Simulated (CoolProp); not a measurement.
The fluid at 441.74 K and 0.0213 MPa is throttled through a valve to 0.00235 MPa with no heat exchange. The same conditions are run with several fluids, on thermodynamics alone (safety and materials aside).

Model: reference Helmholtz-energy equation of state of each fluid (n-dodecane: Lemmon 2004; n-perfluoropentane: Gao 2022; cis-2-butene: Lemmon 2005; tetrahydrofuran: Fiedler 2023; R143a: Lemmon and Jacobsen 2000), in CoolProp.

```
fluid               temperature change (K)  final density (kg/m³)
------------------  ----------------------  ---------------------
n-dodecane                             [?]                    [?]
n-perfluoropentane                    -0.1                    [?]
cis-2-butene                          -0.2                    [?]
tetrahydrofuran                       -0.2                 0.0462
R143a                                 -0.1                    [?]
```

Task: Fill in the missing entries.

Result: 
- n-dodecane, temperature change (K): -0.7
- n-dodecane, final density (kg/m³): 0.109
- n-perfluoropentane, final density (kg/m³): 0.184
- cis-2-butene, final density (kg/m³): 0.0359
- R143a, final density (kg/m³): 0.0538
